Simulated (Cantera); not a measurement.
Feed: 1 mol SiC, 3.6 mol N2O, 6.1 mol H2.

These are equilibrium values from Cantera (NASA tables, ideal gas, pure condensed phases), not measurements of a reactor. Candidate condensed phases: C, C6H6, C7H8, C8H18, H2O, Si, SiC, SiO2, Si2N2O, Si3N4; 151 gas species. The tables hold silica as quartz up to 1696 K and as liquid above; real silica turns to tridymite and cristobalite and melts near 1996 K. Equilibrium is a limit: real reactors are often held back by kinetics, nucleation or transport.

### Question
What condenses at these points (T in K, P in Pa): (1973, 1000000); (2173, 7900); (1573, 2.5); (1973, 2.5); (1973, 0.10)?

### Answer
| T (K) | P in Pa | condensed phases | Si condensed (%) |
|---|---|---|---|
| 1973 | 1000000 | SiO2 | 100.0 |
| 2173 | 7900 | SiO2 | 45.2 |
| 1573 | 2.5 | SiO2 | 95.1 |
| 1973 | 2.5 | gas only | 0.0 |
| 1973 | 0.10 | gas only | 0.0 |
